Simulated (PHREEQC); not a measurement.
Part of a PHREEQC output (ion-association model, wateq4f.dat) (species under 1e-09 mol/kgw left out):

```
Initial solution 1.

-----------------------------Solution composition------------------------------

	Elements           Molality       Moles

	C(4)              1.515e-05   1.515e-05  Equilibrium with CO2(g)
	Cl                2.600e-03   2.600e-03
	F                 2.596e-01   2.596e-01
	N(-3)             1.232e-01   1.232e-01
	Si                6.600e-03   6.600e-03

----------------------------Description of solution----------------------------

                                       pH  =   3.128      Charge balance
                                       pe  =   4.000
                        Activity of water  =   0.995
                 Ionic strength (mol/kgw)  =   1.307e-01
                       Mass of water (kg)  =   1.000e+00
                 Total alkalinity (eq/kg)  =  -1.390e-01
                       Total CO2 (mol/kg)  =   1.515e-05
                       Temperature (°C)  =  20.00
                  Electrical balance (eq)  =  -3.296e-17
 Percent error, 100*(Cat-|An|)/(Cat+|An|)  =  -0.00
                               Iterations  =  20
                                  Total H  = 1.116178e+02
                                  Total O  = 5.550625e+01

----------------------------Distribution of species----------------------------

                                               Log       Log       Log    mole V
   Species          Molality    Activity  Molality  Activity     Gamma  cm³/mol

   H+              9.126e-04   7.444e-04    -3.040    -3.128    -0.088      0.00
   H2O             5.551e+01   9.946e-01     1.744    -0.002     0.000     18.05
C(4)          1.515e-05
   CO2             1.514e-05   1.560e-05    -4.820    -4.807     0.013     (0)
   HCO3-           1.118e-08   8.652e-09    -7.951    -8.063    -0.112     (0)
Cl            2.600e-03
   Cl-             2.600e-03   1.939e-03    -2.585    -2.712    -0.127     (0)
F             2.596e-01
   F-              8.713e-02   6.470e-02    -1.060    -1.189    -0.129     (0)
   HF              6.412e-02   6.608e-02    -1.193    -1.180     0.013     (0)
   HF2-            2.118e-02   1.573e-02    -1.674    -1.803    -0.129     (0)
   H2F2            1.319e-02   1.360e-02    -1.880    -1.867     0.013     (0)
   SiF6-2          6.600e-03   2.292e-03    -2.180    -2.640    -0.459     (0)
N(-3)         1.232e-01
   NH4+            1.232e-01   9.466e-02    -0.909    -1.024    -0.114     (0)
   NH3             5.058e-08   5.058e-08    -7.296    -7.296     0.000     (0)
Si            6.600e-03
   SiF6-2          6.600e-03   2.292e-03    -2.180    -2.640    -0.459     (0)

------------------------------Saturation indices-------------------------------

  Phase               SI** log IAP   log K(293 K,   1 atm)

  Chalcedony       -9.77    -13.38   -3.61  SiO2
  CO2(g)           -3.40     -4.81   -1.41  CO2
  Cristobalite     -9.72    -13.38   -3.66  SiO2
  H2(g)           -14.26    -17.38   -3.13  H2
  H2O(g)           -1.64     -0.00    1.64  H2O
  NH3(g)           -9.17     -7.30    1.87  NH3
  O2(g)           -56.40    -59.26   -2.85  O2
  Quartz           -9.33    -13.38   -4.06  SiO2
  Silicagel       -10.31    -13.38   -3.07  SiO2
  SiO2(a)         -10.63    -13.38   -2.75  SiO2

**For a gas, SI = log10(fugacity). Fugacity = pressure * phi / 1 atm.
  For ideal gases, phi = 1.
```

What share of the F does its main species hold, and what mean charge does dissolved F carry?

F- holds 34 % of the F; over all its species the charge per F is -0.47.

Precipitation was switched off in this run. Complexes and solids missing from the database can't appear. wateq4f.dat counts part of the HF as a dimer, H2F2, which phreeqc.dat doesn't know; its constant is uncertain. SiF6-2 is the database's only silicon fluoride. Rows of some solids may be left out of the saturation table. The pe isn't typed and stays at its default of 4, so the indices of metals, sulfur and redox gases mean little.
